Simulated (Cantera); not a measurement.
Source: NASA polynomial tables (part measured, part estimated), evaluated in Cantera. Values are per mole of reaction as written; species without (g) are pure solids or liquids, kept so even where they would boil at 1 bar. VO: taken at fixed stoichiometry.

2 V2O4 + NH3(g) → 4 VO + 3 OH(g) + NO(g)

```json
[
 {"T (K)": "1775", "ΔH° (kJ)": "1359.9", "ΔS° (J/K)": "463.7", "ΔG° (kJ)": "536.7", "log10 K": "-15.79", "condensed phases": "V2O4(s), VO(s)"},
 {"T (K)": "1800", "ΔH° (kJ)": "1360.0", "ΔS° (J/K)": "463.8", "ΔG° (kJ)": "525.1", "log10 K": "-15.24", "condensed phases": "V2O4(s), VO(s)"},
 {"T (K)": "1825", "ΔH° (kJ)": "(withheld)", "ΔS° (J/K)": "(withheld)", "ΔG° (kJ)": "(withheld)", "log10 K": "(withheld)", "condensed phases": "V2O4(l), VO(s)"},
 {"T (K)": "1850", "ΔH° (kJ)": "1134.0", "ΔS° (J/K)": "339.4", "ΔG° (kJ)": "506.0", "log10 K": "-14.29", "condensed phases": "V2O4(l), VO(s)"},
 {"T (K)": "1875", "ΔH° (kJ)": "(withheld)", "ΔS° (J/K)": "(withheld)", "ΔG° (kJ)": "(withheld)", "log10 K": "(withheld)", "condensed phases": "V2O4(l), VO(s)"},
 {"T (K)": "1900", "ΔH° (kJ)": "1130.8", "ΔS° (J/K)": "337.7", "ΔG° (kJ)": "489.1", "log10 K": "-13.45", "condensed phases": "V2O4(l), VO(s)"},
 {"T (K)": "1925", "ΔH° (kJ)": "1129.3", "ΔS° (J/K)": "337.0", "ΔG° (kJ)": "480.7", "log10 K": "-13.04", "condensed phases": "V2O4(l), VO(s)"},
 {"T (K)": "1950", "ΔH° (kJ)": "(withheld)", "ΔS° (J/K)": "(withheld)", "ΔG° (kJ)": "(withheld)", "log10 K": "(withheld)", "condensed phases": "V2O4(l), VO(s)"},
 {"T (K)": "1975", "ΔH° (kJ)": "1126.5", "ΔS° (J/K)": "335.5", "ΔG° (kJ)": "463.9", "log10 K": "-12.27", "condensed phases": "V2O4(l), VO(s)"},
 {"T (K)": "2000", "ΔH° (kJ)": "1125.1", "ΔS° (J/K)": "334.8", "ΔG° (kJ)": "455.5", "log10 K": "-11.90", "condensed phases": "V2O4(l), VO(s)"}
]
```

Problem. What belongs in the gaps?

Solution. 
- 1825, ΔH° (kJ): 1135.6
- 1825, ΔS° (J/K): 340.3
- 1825, ΔG° (kJ): 514.5
- 1825, log10 K: -14.73
- 1875, ΔH° (kJ): 1132.4
- 1875, ΔS° (J/K): 338.6
- 1875, ΔG° (kJ): 497.6
- 1875, log10 K: -13.86
- 1950, ΔH° (kJ): 1127.9
- 1950, ΔS° (J/K): 336.2
- 1950, ΔG° (kJ): 472.3
- 1950, log10 K: -12.65
